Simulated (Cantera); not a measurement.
Reactions in the system N-Nb-O

Source: NASA polynomial tables (part measured, part estimated), evaluated in Cantera. Values are per mole of reaction as written; species without (g) are pure solids or liquids, kept so even where they would boil at 1 bar. NbO: taken at fixed stoichiometry.

NO₂(g) + Nb = NbO + NO(g)

| T (K) | ΔH° (kJ) | ΔS° (J/K) | ΔG° (kJ) | log10 K | condensed phases |
|---|---|---|---|---|---|
| 300 | -362.6 | -19.8 | -356.6 | 62.09 | Nb(s), NbO(s) |
| 2375 | -265.8 | 31.2 | -339.8 | 7.47 | Nb(s), NbO(l) |
| 2425 | -265.6 | 31.2 | -341.3 | 7.35 | Nb(s), NbO(l) |
| 2475 | -265.5 | 31.3 | -342.9 | 7.24 | Nb(s), NbO(l) |
| 2525 | -265.4 | 31.3 | -344.4 | 7.13 | Nb(s), NbO(l) |
| 2575 | -265.4 | 31.3 | -346.0 | 7.02 | Nb(s), NbO(l) |

4 NO₂(g) + 3 Nb = 3 NbO₂(g) + 2 N₂O(g)

| T (K) | ΔH° (kJ) | ΔS° (J/K) | ΔG° (kJ) | log10 K |
|---|---|---|---|---|
| 300 | -573.6 | 188.6 | -630.2 | 109.72 |
| 2375 | -625.9 | 148.6 | -978.7 | 21.53 |
| 2425 | -628.5 | 147.5 | -986.1 | 21.24 |
| 2475 | -631.2 | 146.4 | -993.5 | 20.97 |
| 2525 | -634.0 | 145.3 | -1000.8 | 20.70 |
| 2575 | -637.0 | 144.1 | -1008.0 | 20.45 |

2 NbO₂ = O₂(g) + 2 NbO

| T (K) | ΔH° (kJ) | ΔS° (J/K) | ΔG° (kJ) | log10 K | condensed phases |
|---|---|---|---|---|---|
| 300 | 750.6 | 188.2 | 694.1 | -120.86 | NbO₂(s), NbO(s) |
| 2375 | 689.9 | 135.7 | 367.6 | -8.08 | NbO₂(l), NbO(l) |
| 2425 | 688.7 | 135.2 | 360.8 | -7.77 | NbO₂(l), NbO(l) |
| 2475 | 687.5 | 134.7 | 354.1 | -7.47 | NbO₂(l), NbO(l) |
| 2525 | 686.3 | 134.2 | 347.4 | -7.19 | NbO₂(l), NbO(l) |
| 2575 | 685.1 | 133.8 | 340.7 | -6.91 | NbO₂(l), NbO(l) |
